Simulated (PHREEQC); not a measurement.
PHREEQC input (ion-association model, wateq4f.dat):

```
SOLUTION_MASTER_SPECIES
  An  An-  0  An  62.0  # stands for a non-complexing anion
SOLUTION_SPECIES
  An- = An-
    -log_k 0
    -gamma 3.0 0
PHASES
  Fix_H+
    H+ = H+
    -log_k 0
SOLUTION 1
  temp 25
  units mmol/kgw
  pH 7 charge
  Cl 0.0084
  Cd 0.0042
  Na 1
  An 1
END
SELECTED_OUTPUT 1
  -reset false
  -pH true
  -pe true
  -ionic_strength true
  -water true
  -totals Cd Cl Na
  -molalities Hfo_wOH Hfo_wOH2+ Hfo_wO- Hfo_sOH Hfo_sOH2+ Hfo_sO- Hfo_sOCd+ Hfo_wOCd+
  -saturation_indices Cd(OH)2 CdOHCl Halite
USER_PUNCH 1
  -headings sigma psi
  10 PUNCH EDL("sigma", "Hfo"), EDL("psi", "Hfo")
PRINT
  -reset false
USE solution 1
SURFACE 1
  Hfo_wOH 0.00119101 600 0.53
  Hfo_sOH 2.97753e-05
EQUILIBRIUM_PHASES 1
  Fix_H+ -3 HAn 10
    -force_equality true
  O2(g) -0.68 10
END
# ... the last block is repeated for the other 16 points of pH, with NaOH or the acid as the point needs
```

Selected output (columns that matter, 13 of 17 rows; pH added in front):

```
pH	mu	Cd	Na	m_Hfo_wOH	m_Hfo_wOH2+	m_Hfo_wO-	m_Hfo_sOH	m_Hfo_sOH2+	m_Hfo_sO-	si_Cd(OH)2	si_CdOHCl	si_Halite	sigma	psi
3	0.0024957	4.2e-06	0.001	0.00034423	0.00084356	3.218e-06	8.6058e-06	2.1089e-05	8.045e-08	-13.123	-11.092	-9.7056	0.26137	0.23075
3.5	0.0016441	4.1999e-06	0.001	0.00057724	0.00060107	1.27e-05	1.4431e-05	1.5027e-05	3.1749e-07	-12.106	-10.571	-9.6971	0.183	0.22316
4.5	0.0011796	4.1957e-06	0.001	0.00082844	0.00031221	5.036e-05	2.0708e-05	7.8041e-06	1.2588e-06	-10.095	-9.5572	-9.6914	0.081442	0.19012
5	0.0011086	4.1669e-06	0.001	0.00087721	0.0002405	7.3299e-05	2.1906e-05	6.0059e-06	1.8305e-06	-9.0956	-9.0578	-9.6904	0.052012	0.16871
5.5	0.0010679	3.9443e-06	0.001	0.00089985	0.000197	9.4161e-05	2.2306e-05	4.8834e-06	2.3341e-06	-8.1183	-8.5802	-9.6898	0.032057	0.14491
6.5	0.0010207	7.5206e-07	0.001	0.00091279	0.00015509	0.00012307	2.0227e-05	3.4368e-06	2.7272e-06	-6.8367	-8.2982	-9.689	0.010978	0.09227
7	0.0010102	9.7255e-08	0.001	0.00091387	0.00014616	0.0001309	1.976e-05	3.1603e-06	2.8303e-06	-6.725	-8.6863	-9.6888	0.005976	0.064247
7.5	0.0010047	1.0353e-08	0.001	0.00091416	0.00014084	0.00013594	1.9701e-05	3.0351e-06	2.9295e-06	-6.6983	-9.1596	-9.6887	0.0027903	0.03563
8.5	0.0010144	1.1182e-10	0.0010172	0.00091407	0.00013369	0.00014317	1.9691e-05	2.88e-06	3.0842e-06	-6.6745	-10.136	-9.6815	-0.0016644	-0.022191
9	0.001026	1.217e-11	0.0010332	0.00091373	0.0001295	0.0001477	1.9684e-05	2.7896e-06	3.1818e-06	-6.6607	-10.622	-9.6749	-0.0043686	-0.050959
9.5	0.0010553	1.5139e-12	0.0010693	0.00091281	0.00012327	0.00015484	1.9664e-05	2.6556e-06	3.3356e-06	-6.6393	-11.101	-9.6604	-0.0085108	-0.079298
10.5	0.0013856	1.1019e-13	0.0014328	0.00090151	9.6512e-05	0.00019291	1.942e-05	2.0791e-06	4.1557e-06	-6.533	-11.997	-9.5377	-0.028606	-0.13249
11	0.002153	1.0051e-13	0.0022434	0.00087103	6.9377e-05	0.00025052	1.8764e-05	1.4945e-06	5.3968e-06	-6.3896	-12.358	-9.3514	-0.054877	-0.15447
```

Complexes and solids missing from the database can't appear. The oxide is taken as insoluble; below pH 4 it would dissolve.
